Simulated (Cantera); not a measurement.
## Ti(NMe₂)₄ + NH₃ + H₂ (titanium nitride, carbide and oxide coatings)

Feed: 1 mol Ti(NMe₂)₄, 2.2 mol NH₃, 400 mol H₂, equilibrated at 1477 °C and 0.233 Torr.

Method: chemical equilibrium by Gibbs-energy minimisation in Cantera with the NASA 1993 tables (ideal gas, pure condensed phases). Candidate condensed phases: C, C₆H₆, C₇H₈, C₈H₁₈, Ti, TiC, TiN; 93 gas species. The feed counts by its element totals alone. TiC: taken at fixed stoichiometry. Equilibrium is a limit: real reactors are often held back by kinetics, nucleation or transport.

```yaml
x(H₂): 0.979
x(H): 0.0131
x(N₂): 0.00715
x(HCN): 0.000400
x(C₂H₂ (acetylene)): 0.000113
x(HNC): 1.35e-5
n(C(graphite)): 6.73 mol
n(TiC(s)): 1.000 mol
gas_amount: 421.2 mol
log10 activity of Ti(β) (absent): -4.84
```
